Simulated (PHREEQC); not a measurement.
PHREEQC input (ion-association model, phreeqc.dat):

```
SOLUTION 1
  temp 70
  units mmol/kgw
  pH 7 charge
  Cl 10
  Na 10
END
```

Output (species under 1e-10 mol/kgw left out):

```
Initial solution 1.

-----------------------------Solution composition------------------------------

	Elements           Molality       Moles

	Cl                1.000e-02   1.000e-02
	Na                1.000e-02   1.000e-02

----------------------------Description of solution----------------------------

                                       pH  =   6.392      Charge balance
                                       pe  =   4.000
    Specific Conductance (µS/cm,  70°C)  = 2576
                        Density (g/cm³)  =   0.97816
                               Volume (L)  =   1.02293
                        Activity of water  =   1.000
                 Ionic strength (mol/kgw)  =   1.000e-02
                       Mass of water (kg)  =   1.000e+00
                 Total alkalinity (eq/kg)  =  -7.197e-17
                       Temperature (°C)  =  70.00
                  Electrical balance (eq)  =   2.984e-16
 Percent error, 100*(Cat-|An|)/(Cat+|An|)  =   0.00
                               Iterations  =   4
                                  Total H  = 1.110124e+02
                                  Total O  = 5.550622e+01

----------------------------Distribution of species----------------------------

                                               Log       Log       Log    mole V
   Species          Molality    Activity  Molality  Activity     Gamma  cm³/mol

   H+              4.472e-07   4.052e-07    -6.350    -6.392    -0.043      0.00
   OH-             4.472e-07   3.986e-07    -6.350    -6.399    -0.050     -4.13
   H2O             5.551e+01   9.997e-01     1.744    -0.000     0.000     18.43
Cl            1.000e-02
   Cl-             1.000e-02   8.921e-03    -2.000    -2.050    -0.050     17.86
Na            1.000e-02
   Na+             1.000e-02   8.948e-03    -2.000    -2.048    -0.048      0.02

------------------------------Saturation indices-------------------------------

  Phase               SI** log IAP   log K(343 K,   1 atm)

  H2(g)           -20.97    -24.10   -3.14  H2
  H2O(g)           -0.52     -0.00    0.51  H2O
  Halite           -5.70     -4.10    1.60  NaCl
  O2(g)           -28.47    -31.55   -3.09  O2

**For a gas, SI = log10(fugacity). Fugacity = pressure * phi / 1 atm.
  For ideal gases, phi = 1.
```

Precipitation was switched off in this run. Away from 25 °C the constants follow the database's enthalpies or fits; those with neither stay at their 25 °C values. Rows of some solids may be left out of the saturation table. The pe isn't typed and stays at its default of 4, so the indices of metals, sulfur and redox gases mean little. Solids whose constants lack an enthalpy keep their 25 °C log K in the table.
